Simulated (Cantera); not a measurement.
Source: NASA polynomial tables (part measured, part estimated), evaluated in Cantera. Values are per mole of reaction as written; species without (g) are pure solids or liquids, kept so even where they would boil at 1 bar. VN, VO: taken at fixed stoichiometry.

4 VN + 3 O2(g) = 4 VO + 2 N2O(g)

| T (K) | ΔH° (kJ) | ΔS° (J/K) | ΔG° (kJ) | log10 K |
|---|---|---|---|---|
| 825 | -683.6 | -146.2 | -562.9 | 35.64 |
| 900 | -681.4 | -143.7 | -552.1 | 32.04 |
| 975 | -679.0 | -141.2 | -541.4 | 29.00 |
| 1050 | -676.5 | -138.7 | -530.9 | 26.41 |
| 1125 | (withheld) | (withheld) | (withheld) | (withheld) |
| 1200 | (withheld) | (withheld) | (withheld) | (withheld) |
| 1275 | (withheld) | (withheld) | (withheld) | (withheld) |
| 1350 | (withheld) | (withheld) | (withheld) | (withheld) |

Problem. What belongs in the gaps?

Solution. 
- 1125, ΔH° (kJ): -673.9
- 1125, ΔS° (J/K): -136.3
- 1125, ΔG° (kJ): -520.6
- 1125, log10 K: 24.17
- 1200, ΔH° (kJ): -671.1
- 1200, ΔS° (J/K): -133.9
- 1200, ΔG° (kJ): -510.4
- 1200, log10 K: 22.22
- 1275, ΔH° (kJ): -668.1
- 1275, ΔS° (J/K): -131.5
- 1275, ΔG° (kJ): -500.5
- 1275, log10 K: 20.50
- 1350, ΔH° (kJ): -665.1
- 1350, ΔS° (J/K): -129.1
- 1350, ΔG° (kJ): -490.7
- 1350, log10 K: 18.99
